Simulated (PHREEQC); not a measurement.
PHREEQC input (ion-association model, phreeqc.dat):

```
SOLUTION 1
  temp 80
  units mol/kgw
  pH 7 charge
  Br 0.00085
  S(6) 0.00015
  Cu(2) 0.00015
  Cl 0.0033
  Mg 0.00165
  C(4) 1 CO2(g) 0
END
```

Output:

```
Initial solution 1.

-----------------------------Solution composition------------------------------

	Elements           Molality       Moles

	Br                8.500e-04   8.500e-04
	C(4)              1.260e-02   1.260e-02  Equilibrium with CO2(g)
	Cl                3.300e-03   3.300e-03
	Cu(2)             1.500e-04   1.500e-04
	Mg                1.650e-03   1.650e-03
	S(6)              1.500e-04   1.500e-04

----------------------------Description of solution----------------------------

                                       pH  =   3.112      Charge balance
                                       pe  =   4.000
    Specific Conductance (µS/cm,  80°C)  = 1876
                        Density (g/cm³)  =   0.97209
                               Volume (L)  =   1.02954
                        Activity of water  =   1.000
                 Ionic strength (mol/kgw)  =   6.152e-03
                       Mass of water (kg)  =   1.000e+00
                 Total alkalinity (eq/kg)  =  -8.500e-04
                       Total CO2 (mol/kg)  =   1.260e-02
                       Temperature (°C)  =  80.00
                  Electrical balance (eq)  =   1.128e-16
 Percent error, 100*(Cat-|An|)/(Cat+|An|)  =   0.00
                               Iterations  =  12
                                  Total H  = 1.110133e+02
                                  Total O  = 5.553203e+01

----------------------------Distribution of species----------------------------

                                               Log       Log       Log    mole V
   Species          Molality    Activity  Molality  Activity     Gamma  cm³/mol

   H+              8.398e-04   7.727e-04    -3.076    -3.112    -0.036      0.00
   OH-             3.665e-10   3.335e-10    -9.436    -9.477    -0.041     -4.58
   H2O             5.551e+01   9.997e-01     1.744    -0.000     0.000     18.54
Br            8.500e-04
   Br-             8.500e-04   7.725e-04    -3.071    -3.112    -0.041     24.76
C(4)          1.260e-02
   CO2             1.257e-02   1.259e-02    -1.901    -1.900     0.001     37.40
   (CO2)2          1.098e-05   1.099e-05    -4.959    -4.959     0.001     74.80
   HCO3-           8.180e-06   7.474e-06    -5.087    -5.126    -0.039     25.59
   CuHCO3+         4.022e-07   3.664e-07    -6.396    -6.436    -0.040     (0)
   MgHCO3+         1.756e-07   1.599e-07    -6.756    -6.796    -0.041      5.84
   CuCO3           3.799e-10   3.805e-10    -9.420    -9.420     0.001     (0)
   MgCO3           1.800e-12   1.802e-12   -11.745   -11.744     0.001    -17.08
   CO3-2           1.039e-12   7.244e-13   -11.983   -12.140    -0.157     -8.91
   Cu(CO3)2-2      5.038e-19   3.470e-19   -18.298   -18.460    -0.162     (0)
Cl            3.300e-03
   Cl-             3.292e-03   2.997e-03    -2.483    -2.523    -0.041     17.43
   CuCl+           8.413e-06   7.664e-06    -5.075    -5.116    -0.041     -7.24
   CuCl2           2.035e-08   2.038e-08    -7.691    -7.691     0.001     66.66
   CuCl3-          5.415e-13   4.933e-13   -12.266   -12.307    -0.041     (0)
   CuCl4-2         3.125e-17   2.171e-17   -16.505   -16.663    -0.158     (0)
Cu(2)         1.500e-04
   Cu+2            1.396e-04   9.780e-05    -3.855    -4.010    -0.155    -28.11
   CuCl+           8.413e-06   7.664e-06    -5.075    -5.116    -0.041     -7.24
   CuSO4           1.542e-06   1.544e-06    -5.812    -5.811     0.001     16.92
   CuHCO3+         4.022e-07   3.664e-07    -6.396    -6.436    -0.040     (0)
   CuCl2           2.035e-08   2.038e-08    -7.691    -7.691     0.001     66.66
   CuOH+           1.389e-09   1.265e-09    -8.857    -8.898    -0.041     (0)
   CuCO3           3.799e-10   3.805e-10    -9.420    -9.420     0.001     (0)
   Cu2(OH)2+2      1.022e-10   7.041e-11    -9.990   -10.152    -0.162     (0)
   Cu(OH)2         3.415e-12   3.420e-12   -11.467   -11.466     0.001     (0)
   CuCl3-          5.415e-13   4.933e-13   -12.266   -12.307    -0.041     (0)
   CuCl4-2         3.125e-17   2.171e-17   -16.505   -16.663    -0.158     (0)
   Cu(CO3)2-2      5.038e-19   3.470e-19   -18.298   -18.460    -0.162     (0)
   Cu(OH)3-        2.927e-22   2.666e-22   -21.534   -21.574    -0.040     (0)
   Cu(OH)4-2       9.993e-32   6.882e-32   -31.000   -31.162    -0.162     (0)
H(0)          5.317e-18
   H2              2.658e-18   2.662e-18   -17.575   -17.575     0.001     28.57
Mg            1.650e-03
   Mg+2            1.601e-03   1.120e-03    -2.796    -2.951    -0.155    -23.89
   MgSO4           4.866e-05   4.873e-05    -4.313    -4.312     0.001      7.00
   MgHCO3+         1.756e-07   1.599e-07    -6.756    -6.796    -0.041      5.84
   MgOH+           3.805e-10   3.485e-10    -9.420    -9.458    -0.038     (0)
   MgCO3           1.800e-12   1.802e-12   -11.745   -11.744     0.001    -17.08
O(0)          0.000e+00
   O2              0.000e+00   0.000e+00   -42.246   -42.245     0.001     33.17
S(6)          1.500e-04
   SO4-2           8.083e-05   5.612e-05    -4.092    -4.251    -0.158     15.25
   MgSO4           4.866e-05   4.873e-05    -4.313    -4.312     0.001      7.00
   HSO4-           1.896e-05   1.728e-05    -4.722    -4.763    -0.040     41.34
   CuSO4           1.542e-06   1.544e-06    -5.812    -5.811     0.001     16.92

------------------------------Saturation indices-------------------------------

  Phase               SI** log IAP   log K(353 K,   1 atm)

  CO2(g)           -0.00     -1.90   -1.90  CO2	 Pressure   1.0 atm, phi 0.997
  H2(g)           -14.45    -17.57   -3.13  H2
  H2O(g)           -0.33     -0.00    0.33  H2O
  O2(g)           -39.14    -42.25   -3.11  O2

**For a gas, SI = log10(fugacity). Fugacity = pressure * phi / 1 atm.
  For ideal gases, phi = 1.
```

Precipitation was switched off in this run. At this temperature some constants are extrapolated from 25 °C, and those without enthalpy data are left unchanged. Rows of some solids may be left out of the saturation table. The pe isn't typed and stays at its default of 4, so the indices of metals, sulfur and redox gases mean little. Solids whose constants lack an enthalpy keep their 25 °C log K in the table.
